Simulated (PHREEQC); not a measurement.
Consider water at 25 °C with 180 mmol/kgw Cu(NO3)2, 0.68 mmol/kgw HBF4 and 23 mmol/kgw KCl. Closed to the air; pH follows from the charge balance.

Equilibrium calculation in PHREEQC: ion-association model, wateq4f.dat.

**Question.** Give the saturation index SI = log(IAP/K) of CuF2:2H2O (CuF2:2H2O), Cu2(OH)3NO3 (Cu2(OH)3NO3), before anything precipitates. Which could form?

**Answer.** CuF2:2H2O -3.31; Cu2(OH)3NO3 -3.91. All of them are undersaturated. (pH 2.91.)

Real BF4- forms and hydrolyses slowly; the run takes it at equilibrium.
